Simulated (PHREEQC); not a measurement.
PHREEQC input (ion-association model, phreeqc.dat):

```
SOLUTION 1
  temp 25
  units mol/kgw
  pH 7 charge
  Cl 2.82
  Zn 0.41
  B 0.00018
END
```

Output (species under 1e-12 mol/kgw left out):

```
Initial solution 1.

-----------------------------Solution composition------------------------------

	Elements           Molality       Moles

	B                 1.800e-04   1.800e-04
	Cl                2.820e+00   2.820e+00
	Zn                4.100e-01   4.100e-01

----------------------------Description of solution----------------------------

                                       pH  =  -0.159      Charge balance
                                       pe  =   4.000
    Specific Conductance (µS/cm,  25°C)  = 415556
                        Density (g/cm³)  =   1.06095
                               Volume (L)  =   1.06396
                        Activity of water  =   0.928
                 Ionic strength (mol/kgw)  =   2.491e+00
                       Mass of water (kg)  =   1.000e+00
                 Total alkalinity (eq/kg)  =  -2.000e+00
                       Temperature (°C)  =  25.00
                  Electrical balance (eq)  =  -4.869e-11
 Percent error, 100*(Cat-|An|)/(Cat+|An|)  =  -0.00
                               Iterations  =  12
                                  Total H  = 1.130130e+02
                                  Total O  = 5.550676e+01

----------------------------Distribution of species----------------------------

                                               Log       Log       Log    mole V
   Species          Molality    Activity  Molality  Activity     Gamma  cm³/mol

   H+              2.000e+00   1.442e+00     0.301     0.159    -0.142      0.00
   H2O             5.551e+01   9.281e-01     1.744    -0.032     0.000     18.07
B             1.800e-04
   H3BO3           1.800e-04   3.194e-04    -3.745    -3.496     0.249     39.23
Cl            2.820e+00
   Cl-             1.817e+00   1.053e+00     0.259     0.022    -0.237     19.43
   ZnCl4-2         1.704e-01   2.164e-02    -0.768    -1.665    -0.896    159.07
   ZnCl3-          7.494e-02   4.101e-02    -1.125    -1.387    -0.262     -0.91
   ZnCl+           5.755e-02   3.149e-02    -1.240    -1.502    -0.262    -22.27
   ZnCl2           1.956e-02   3.471e-02    -1.709    -1.459     0.249    102.03
   ZnOHCl          1.405e-10   2.494e-10    -9.852    -9.603     0.249     (0)
H(0)          1.659e-11
   H2              8.296e-12   1.472e-11   -11.081   -10.832     0.249     28.61
Zn            4.100e-01
   ZnCl4-2         1.704e-01   2.164e-02    -0.768    -1.665    -0.896    159.07
   Zn+2            8.752e-02   1.111e-02    -1.058    -1.954    -0.896    -23.59
   ZnCl3-          7.494e-02   4.101e-02    -1.125    -1.387    -0.262     -0.91
   ZnCl+           5.755e-02   3.149e-02    -1.240    -1.502    -0.262    -22.27
   ZnCl2           1.956e-02   3.471e-02    -1.709    -1.459     0.249    102.03
   ZnOHCl          1.405e-10   2.494e-10    -9.852    -9.603     0.249     (0)
   ZnOH+           6.693e-12   7.843e-12   -11.174   -11.106     0.069     (0)

------------------------------Saturation indices-------------------------------

  Phase               SI** log IAP   log K(298 K,   1 atm)

  H2(g)            -7.73    -10.83   -3.10  H2
  H2O(g)           -1.54     -0.03    1.50  H2O
  O2(g)           -67.89    -70.78   -2.89  O2
  Zn(OH)2(e)      -13.84     -2.34   11.50  Zn(OH)2

**For a gas, SI = log10(fugacity). Fugacity = pressure * phi / 1 atm.
  For ideal gases, phi = 1.
```

No solid was allowed to form. Caution: at this ionic strength the ion-association model is outside its range; a Pitzer model would be the better tool where its parameters exist. Rows of some solids may be left out of the saturation table. The pe isn't typed and stays at its default of 4, so the indices of metals, sulfur and redox gases mean little. The printed conductance leaves out ions that have no diffusion coefficient in the database.
